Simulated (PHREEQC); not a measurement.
Part of a PHREEQC output (ion-association model, phreeqc.dat) (species under 1e-09 mol/kgw left out):

```
Initial solution 1.

-----------------------------Solution composition------------------------------

	Elements           Molality       Moles

	C(4)              4.400e-02   4.400e-02
	Cl                2.040e-03   2.040e-03
	Mg                1.020e-03   1.020e-03
	Na                4.400e-02   4.400e-02

----------------------------Description of solution----------------------------

                                       pH  =   7.673      Charge balance
                                       pe  =   4.000
    Specific Conductance (µS/cm,  88°C)  = 9939
                        Density (g/cm³)  =   0.96923
                               Volume (L)  =   1.03563
                        Activity of water  =   0.998
                 Ionic strength (mol/kgw)  =   4.482e-02
                       Mass of water (kg)  =   1.000e+00
                 Total alkalinity (eq/kg)  =   4.400e-02
                       Total CO2 (mol/kg)  =   4.400e-02
                       Temperature (°C)  =  88.00
                  Electrical balance (eq)  =   1.498e-10
 Percent error, 100*(Cat-|An|)/(Cat+|An|)  =   0.00
                               Iterations  =   7
                                  Total H  = 1.110533e+02
                                  Total O  = 5.563664e+01

----------------------------Distribution of species----------------------------

                                               Log       Log       Log    mole V
   Species          Molality    Activity  Molality  Activity     Gamma  cm³/mol

   OH-             2.142e-05   1.707e-05    -4.669    -4.768    -0.098     -4.72
   H+              2.522e-08   2.122e-08    -7.598    -7.673    -0.075      0.00
   H2O             5.551e+01   9.985e-01     1.744    -0.001     0.000     18.64
C(4)          4.400e-02
   HCO3-           4.009e-02   3.267e-02    -1.397    -1.486    -0.089     25.63
   CO2             1.609e-03   1.626e-03    -2.793    -2.789     0.004     37.96
   NaCO3-          1.239e-03   9.979e-04    -2.907    -3.001    -0.094     -1.05
   NaHCO3          4.640e-04   4.688e-04    -3.333    -3.329     0.004      1.80
   MgHCO3+         2.603e-04   2.088e-04    -3.584    -3.680    -0.096      5.91
   CO3-2           2.572e-04   1.135e-04    -3.590    -3.945    -0.355     -9.73
   MgCO3           8.524e-05   8.612e-05    -4.069    -4.065     0.004    -17.08
   (CO2)2          2.060e-07   2.081e-07    -6.686    -6.682     0.004     75.91
Cl            2.040e-03
   Cl-             2.040e-03   1.632e-03    -2.690    -2.787    -0.097     17.25
Mg            1.020e-03
   Mg+2            6.676e-04   3.021e-04    -3.176    -3.520    -0.344    -23.71
   MgHCO3+         2.603e-04   2.088e-04    -3.584    -3.680    -0.096      5.91
   MgCO3           8.524e-05   8.612e-05    -4.069    -4.065     0.004    -17.08
   MgOH+           6.860e-06   5.654e-06    -5.164    -5.248    -0.084     (0)
Na            4.400e-02
   Na+             4.230e-02   3.425e-02    -1.374    -1.465    -0.092      0.45
   NaCO3-          1.239e-03   9.979e-04    -2.907    -3.001    -0.094     -1.05
   NaHCO3          4.640e-04   4.688e-04    -3.333    -3.329     0.004      1.80

------------------------------Saturation indices-------------------------------

  Phase               SI** log IAP   log K(361 K,   1 atm)

  CO2(g)           -0.85     -2.79   -1.93  CO2
  H2(g)           -23.60    -26.72   -3.12  H2
  H2O(g)           -0.20     -0.00    0.20  H2O
  Halite           -5.86     -4.25    1.61  NaCl
  O2(g)           -19.04    -22.15   -3.11  O2

**For a gas, SI = log10(fugacity). Fugacity = pressure * phi / 1 atm.
  For ideal gases, phi = 1.
```

### Question
What share of the Na does its main species hold, and what mean charge does dissolved Na carry?

### Answer
Na+ holds 96 % of the Na; over all its species the charge per Na is 0.93.

This is a speciation only: nothing precipitates in the calculation. Away from 25 °C the constants follow the database's enthalpies or fits; those with neither stay at their 25 °C values. Rows of some solids may be left out of the saturation table. The pe isn't typed and stays at its default of 4, so the indices of metals, sulfur and redox gases mean little. Solids whose constants lack an enthalpy keep their 25 °C log K in the table.
